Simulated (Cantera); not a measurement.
Feed: 1 mol SiC, 0.39 mol CO₂, 8.2 mol N₂, held at 98.0 Pa.

Cantera equilibrium calculation (NASA polynomials, part measured and part estimated; ideal gas, pure solids and liquids). Candidate condensed phases: C, Si, SiC, SiO₂, Si₂N₂O, Si₃N₄; 34 gas species. N₂ is the only nitrogen source here; it is nearly inert below about 1500 K, so the nitride shown seldom forms there in practice. Mutual solubility and eutectic melting of coexisting phases are not modelled. Kinetics and transport are ignored.

x: gas mole fraction; n: condensed amount in mol.

```csv
T (K),x N₂,x CO,x SiO,x Si,x SiN,x Si₂C,n C(graphite),n Si₂N₂O(s),n SiC(s)
1050,0.965,0.0351,3.77e-10,<1e-12,<1e-12,<1e-12,1.11,0.500,0
1125,0.965,0.0351,9.32e-9,<1e-12,<1e-12,<1e-12,1.11,0.500,0
1200,0.965,0.0351,1.53e-7,<1e-12,<1e-12,<1e-12,1.11,0.500,0
1275,0.965,0.0351,1.80e-6,___,<1e-12,<1e-12,1.11,0.500,0
1350,0.965,0.0351,1.60e-5,___,2.91e-11,<1e-12,1.11,0.500,0
1425,0.925,0.0745,0.000195,___,6.50e-10,9.81e-12,0,0.129,0.741
1500,0.924,0.0738,0.00180,___,1.07e-8,4.20e-10,0,0.120,0.745
1575,0.918,0.0689,0.0131,___,1.36e-7,1.28e-8,0,0.0524,0.779
1650,0.913,0.0652,0.0217,___,7.15e-7,1.47e-7,0,0,0.805
1725,0.913,0.0652,0.0216,___,2.52e-6,1.06e-6,0,0,0.804
```

Question: Fill in the missing entries.

Answer: 
- 1275, x Si: 4.06e-12
- 1350, x Si: 3.62e-10
- 1425, x Si: 1.20e-8
- 1500, x Si: 2.76e-7
- 1575, x Si: 4.79e-6
- 1650, x Si: 3.33e-5
- 1725, x Si: 0.000151
